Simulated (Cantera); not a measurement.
What does this Cantera script print?

```python
import numpy as np
import cantera as ct

gas = ct.Solution("gri30.yaml")


def delay(T, t_max=10):
    gas.TPX = T, 1000000, {'C2H4': 1, 'O2': 5.36, 'N2': 37}
    reactor = ct.IdealGasReactor(gas, clone=False)
    net = ct.ReactorNet([reactor])
    net.rtol, net.atol = 1e-8, 1e-16
    while net.time < t_max:
        t_old, T_old = net.time, reactor.T
        net.step()
        if reactor.T > T + 400:  # ignition: a rise of 400 K
            return t_old + (T + 400 - T_old) / (reactor.T - T_old) * (net.time - t_old)
    return np.nan


taus = []
for T in [1125, 1175, 1225, 1275, 1325, 1375, 1425, 1475, 1525, 1575]:
    taus.append(delay(T))
    print(f"T0 = {T:6g} K   tau = {taus[-1]:.4e} s")
```

Output:

```
T0 =   1125 K   tau = 9.0284e-03 s
T0 =   1175 K   tau = 2.4518e-03 s
T0 =   1225 K   tau = 7.0677e-04 s
T0 =   1275 K   tau = 2.2378e-04 s
T0 =   1325 K   tau = 7.5247e-05 s
T0 =   1375 K   tau = 3.0437e-05 s
T0 =   1425 K   tau = 1.6554e-05 s
T0 =   1475 K   tau = 1.0805e-05 s
T0 =   1525 K   tau = 7.7752e-06 s
T0 =   1575 K   tau = 5.9367e-06 s
```

Cantera simulation using GRI-Mech 3.0 (53 species, 325 reactions); the numbers are that mechanism's predictions, not measurements. GRI-Mech 3.0 was tuned for natural gas; its chemistry of ethylene as a main component is partial and can be far from experiment.
